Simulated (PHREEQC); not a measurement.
Predominance of Mn at 25 °C: total Mn 6e-06 mol/kgw, in an inert sodium salt; pH is set by adding NaOH or an inert acid, and the ionic strength runs from 0.010 to 0.15 mol/kgw over the map. No CO2 enters from the air. The second axis is pe, inside the stability field of water, with full redox equilibrium. The run lets Pyrochroite, Pyrolusite, Manganite, Hausmannite, Bixbyite precipitate or redissolve, and no other solid.  Each point names the form that holds most of the Mn.

Computed with PHREEQC (ion-association model, wateq4f.dat).

Which form predominates at each of these points? (1) pH 1, pe 15.5 (Eh 0.92 V); (2) pH 12, pe -2.5 (Eh -0.15 V); (3) pH 9, pe -5.5 (Eh -0.33 V); (4) pH 13, pe -11.5 (Eh -0.68 V); (5) pH 11, pe 8 (Eh 0.47 V); (6) pH 9, pe 9.5 (Eh 0.56 V).

(1) Mn+2; (2) Hausmannite (solid); (3) Mn+2; (4) Pyrochroite (solid); (5) Pyrolusite (solid); (6) Pyrolusite (solid).

Phases and species missing from the database can't appear, and slow reactions may keep a real system off this map.
